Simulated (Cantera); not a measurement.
A Cantera script and what it prints.

```python
import numpy as np
import cantera as ct

gas_names = """
    O2 B2O2
""".split()
cond_names = """
    Nb(cr) Nb(L) Nb2O5(s) Nb2O5(L) Fe(a) Fe(c) Fe(d) Fe(L) Fe2O3(s) B(b) B(L)
""".split()


def load(file, names, dense=False):
    # The tables refer to 1 bar. Condensed volumes are neglected.
    table = {s.name: s for s in ct.Species.list_from_file(file)}
    out = []
    for n in names:
        d = dict(table[n].input_data)
        d["thermo"] = dict(d["thermo"], **{"reference-pressure": 1e5})
        if dense:
            d["equation-of-state"] = {"model": "constant-volume", "density": "1e6 g/cm^3"}
        out.append(ct.Species.from_dict(d))
    return out


species = {s.name: s for s in load("nasa_gas.yaml", gas_names) + load("nasa_condensed.yaml", cond_names)}
# Each term lists the table entries of one substance; the one whose range holds T is used.
reactions = {
    '0.8 Nb + O2(g) = 0.4 Nb2O5':
        [(-0.8, ['Nb(cr)', 'Nb(L)']), (-1, ['O2']), (0.4, ['Nb2O5(s)', 'Nb2O5(L)'])],
    '1.333 Fe + O2(g) = 0.6667 Fe2O3':
        [(-1.3333333333333333, ['Fe(a)', 'Fe(c)', 'Fe(d)', 'Fe(L)']), (-1, ['O2']), (0.6666666666666666, ['Fe2O3(s)'])],
    '2 B + O2(g) = B2O2(g)':
        [(-2, ['B(b)', 'B(L)']), (-1, ['O2']), (1, ['B2O2'])],
}


def pick(names, T):
    return next(species[n] for n in names if species[n].thermo.min_temp <= T <= species[n].thermo.max_temp)


results = []
for label, terms in reactions.items():
    print(label)
    print("     T/K   dH/kJ  dS/(J/K)   dG/kJ   log10 K")
    for T in [300, 1473, 1523, 1573, 1623, 1673, 1723, 1773]:
        used = [(nu, pick(names, T)) for nu, names in terms]
        dH = sum(nu * s.thermo.h(T) for nu, s in used) / 1e6
        dS = sum(nu * s.thermo.s(T) for nu, s in used) / 1e3
        dG = dH - T * dS / 1e3
        logK = -dG * 1e6 / (ct.gas_constant * T * np.log(10))
        results.append((label, T, dH, dS, dG, logK, [s.name for _, s in used]))
        print(f"{T:8g} {dH:8.1f} {dS:8.1f} {dG:8.1f} {logK:8.2f}")
```

It prints:

```
0.8 Nb + O2(g) = 0.4 Nb2O5
     T/K   dH/kJ  dS/(J/K)   dG/kJ   log10 K
     300   -759.8   -179.3   -706.0   122.92
    1473   -746.3   -162.6   -506.8    17.97
    1523   -745.7   -162.2   -498.7    17.10
    1573   -745.1   -161.8   -490.6    16.29
    1623   -744.5   -161.5   -482.5    15.53
    1673   -744.0   -161.1   -474.4    14.81
    1723   -743.4   -160.8   -466.4    14.14
    1773   -742.9   -160.5   -458.3    13.50
1.333 Fe + O2(g) = 0.6667 Fe2O3
     T/K   dH/kJ  dS/(J/K)   dG/kJ   log10 K
     300   -550.2   -183.3   -495.2    86.22
    1473   -537.3   -163.5   -296.5    10.51
    1523   -536.8   -163.1   -288.4     9.89
    1573   -536.4   -162.8   -280.2     9.30
    1623   -535.9   -162.6   -272.1     8.76
    1673   -536.7   -163.0   -263.9     8.24
    1723   -536.5   -162.9   -255.8     7.75
    1773   -536.3   -162.8   -247.7     7.30
2 B + O2(g) = B2O2(g)
     T/K   dH/kJ  dS/(J/K)   dG/kJ   log10 K
     300   -456.0     25.8   -463.8    80.75
    1473   -462.2     20.3   -492.0    17.45
    1523   -462.6     20.0   -493.0    16.91
    1573   -463.1     19.6   -494.0    16.40
    1623   -463.6     19.3   -495.0    15.93
    1673   -464.1     19.0   -495.9    15.48
    1723   -464.6     18.7   -496.9    15.06
    1773   -465.2     18.4   -497.8    14.67
```

Source: NASA polynomial tables (part measured, part estimated), evaluated in Cantera. Condensed species are held in their standard states even where they would react or evaporate.
